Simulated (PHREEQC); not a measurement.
Part of a PHREEQC output (ion-association model, wateq4f.dat) (species under 1e-09 mol/kgw left out):

```
Initial solution 1.

-----------------------------Solution composition------------------------------

	Elements           Molality       Moles

	As(3)             3.700e-04   3.700e-04
	C(4)              2.200e-04   2.200e-04
	N(-3)             4.700e-02   4.700e-02
	Na                5.900e-04   5.900e-04
	S(-2)             4.700e-02   4.700e-02

----------------------------Description of solution----------------------------

                                       pH  =   7.145      Charge balance
                                       pe  =   4.000
                        Activity of water  =   0.998
                 Ionic strength (mol/kgw)  =   3.929e-02
                       Mass of water (kg)  =   1.000e+00
                 Total alkalinity (eq/kg)  =   4.759e-02
                       Total CO2 (mol/kg)  =   2.200e-04
                       Temperature (°C)  =  85.00
                  Electrical balance (eq)  =   3.027e-17
 Percent error, 100*(Cat-|An|)/(Cat+|An|)  =   0.00
                               Iterations  =  18
                                  Total H  = 1.112469e+02
                                  Total O  = 5.550723e+01

----------------------------Distribution of species----------------------------

                                               Log       Log       Log    mole V
   Species          Molality    Activity  Molality  Activity     Gamma  cm³/mol

   OH-             5.218e-06   4.215e-06    -5.282    -5.375    -0.093     (0)
   H+              8.450e-08   7.170e-08    -7.073    -7.145    -0.071      0.00
   H2O             5.551e+01   9.984e-01     1.744    -0.001     0.000     18.60
As(3)         3.700e-04
   AsS(OH)(HS)-    3.692e-04   3.030e-04    -3.433    -3.519    -0.086     (0)
   As3S4(HS)2-     2.775e-07   2.278e-07    -6.557    -6.643    -0.086     (0)
C(4)          2.200e-04
   HCO3-           1.937e-04   1.596e-04    -3.713    -3.797    -0.084     (0)
   CO2             2.584e-05   2.608e-05    -4.588    -4.584     0.004     (0)
   CO3-2           3.589e-07   1.655e-07    -6.445    -6.781    -0.336     (0)
   NaHCO3          4.292e-08   4.331e-08    -7.367    -7.363     0.004     (0)
   NaCO3-          2.241e-08   1.846e-08    -7.650    -7.734    -0.084     (0)
N(-3)         4.700e-02
   NH4+            3.870e-02   3.154e-02    -1.412    -1.501    -0.089     (0)
   NH3             8.300e-03   8.300e-03    -2.081    -2.081     0.000     (0)
Na            5.900e-04
   Na+             5.899e-04   4.825e-04    -3.229    -3.317    -0.087     (0)
   NaHCO3          4.292e-08   4.331e-08    -7.367    -7.363     0.004     (0)
   NaCO3-          2.241e-08   1.846e-08    -7.650    -7.734    -0.084     (0)
S(-2)         4.700e-02
   HS-             3.871e-02   3.127e-02    -1.412    -1.505    -0.093     (0)
   H2S             7.543e-03   7.611e-03    -2.122    -2.119     0.004     (0)
   AsS(OH)(HS)-    3.692e-04   3.030e-04    -3.433    -3.519    -0.086     (0)
   S-2             3.552e-06   1.612e-06    -5.450    -5.793    -0.343     (0)
   As3S4(HS)2-     2.775e-07   2.278e-07    -6.557    -6.643    -0.086     (0)

------------------------------Saturation indices-------------------------------

  Phase               SI** log IAP   log K(358 K,   1 atm)

  Arsenolite      -22.31    -22.81   -0.50  As2O3
  As2S3(am)       -11.02    -48.75  -37.73  As2S3
  As_native       -35.68    -44.84   -9.15  As
  Claudetite      -22.30    -22.81   -0.51  As2O3
  CO2(g)           -2.66     -4.58   -1.92  CO2
  H2(g)           -22.29    -25.66   -3.37  H2
  H2O(g)           -0.22     -0.00    0.22  H2O
  H2S(g)           -0.56     -2.12   -1.56  H2S
  Nahcolite        -7.02     -7.11   -0.09  NaHCO3
  Natron          -14.04    -13.42    0.62  Na2CO3:10H2O
  NH3(g)           -2.85     -2.08    0.77  NH3
  O2(g)           -21.84    -24.95   -3.11  O2
  Orpiment        -10.17    -48.75  -38.58  As2S3
  Realgar         -15.05    -31.20  -16.15  AsS
  Sulfur           16.26      2.21  -14.06  S
  Thermonatrite   -13.20    -13.42   -0.22  Na2CO3:H2O
  Trona           -17.52    -20.53   -3.01  NaHCO3:Na2CO3:2H2O

**For a gas, SI = log10(fugacity). Fugacity = pressure * phi / 1 atm.
  For ideal gases, phi = 1.
```

Q: What share of the C does its main species hold, and what mean charge does dissolved C carry?

A: HCO3- holds 88 % of the C; over all its species the charge per C is -0.88.

No solid was allowed to form. Away from 25 °C the constants follow the database's enthalpies or fits; those with neither stay at their 25 °C values. The polysulfide entries of wateq4f.dat were taken out for this run. Rows of some solids may be left out of the saturation table. The pe isn't typed and stays at its default of 4, so the indices of metals, sulfur and redox gases mean little. Solids whose constants lack an enthalpy keep their 25 °C log K in the table.
